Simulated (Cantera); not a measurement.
Feed: 1 mol CH3OH, 0.12 mol NH3, 25 mol H2, equilibrated at 2875 K and 12.0 mbar.

These are equilibrium values from Cantera (NASA tables, ideal gas, pure condensed phases), not measurements of a reactor. Candidate condensed phases: C, C6H6, C7H8, C8H18, H2O; 136 gas species. Equilibrium is a limit: real reactors are often held back by kinetics, nucleation or transport.

Base state: H 0.595, H2 0.379, CO 0.0249, N2 0.00149 (mole fractions); condensed: gas only.

What changes in the equilibrium state with this change: temperature from 2875 K to 1775 K?


| species | before | after |
|---|---|---|
| H2 | 0.379 | 0.960 |
| CO | 0.0249 | 0.0354 |
| H | 0.595 | 0.00259 |
| N2 | 0.00149 | 0.00212 |

What changes in the equilibrium state with this change: pressure from 12.0 mbar to 19.0 bar?


```json
[
 {"species": "H2", "before": "0.379", "after": "0.939"},
 {"species": "CO", "before": "0.0249", "after": "0.0347"},
 {"species": "H", "before": "0.595", "after": "0.0235"},
 {"species": "CH4", "before": "<1e-9", "after": "3.56e-5"},
 {"species": "CH3", "before": "2.45e-9", "after": "1.46e-5"}
]
```
